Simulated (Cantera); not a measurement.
An isothermal, constant-pressure homogeneous reactor starts with 0.249 % C2H6, 0.199 % O2, 99.6 % N2, equivalence ratio 4.4, at 1525 K and 5.00 bar.

Computed with Cantera and GRI-Mech 3.0 (53 species, 325 reactions).

x: mole fraction; the columns are a selection and need not sum to one.

```
t (s)         x C2H6        x O2       x H2O        x NO       x CO2         x H
--------  ----------  ----------  ----------  ----------  ----------  ----------
0.000300    0.000145     0.00147    0.000517     5.78e-8     2.63e-5     2.36e-5
0.000884     1.15e-5    0.000777     0.00112     1.79e-7     7.65e-5     1.40e-5
0.00260   (withheld)  (withheld)  (withheld)     1.83e-7  (withheld)  (withheld)
0.00766      2.10e-6    0.000156     0.00171     1.48e-7    0.000131     2.93e-6
0.0226       6.94e-7     5.56e-5     0.00181     1.17e-7    0.000145     1.37e-6
0.0665       2.63e-7     1.36e-5     0.00184     9.55e-8    0.000158     7.76e-7
0.196        1.67e-7     8.50e-7     0.00183     7.54e-8    0.000177     6.34e-7
0.576        1.28e-7    4.16e-10     0.00177     4.49e-8    0.000216     6.39e-7
1.70         7.88e-8      <1e-12     0.00167     1.57e-8    0.000262     6.67e-7
5.00      (withheld)      <1e-12  (withheld)  (withheld)    0.000262     7.03e-7
```

Task: Complete the blanks.

Result: 
- 0.00260, x C2H6: 5.24e-6
- 0.00260, x O2: 0.000369
- 0.00260, x H2O: 0.00151
- 0.00260, x CO2: 0.000110
- 0.00260, x H: 6.39e-6
- 5.00, x C2H6: 4.17e-8
- 5.00, x H2O: 0.00152
- 5.00, x NO: 9.59e-9
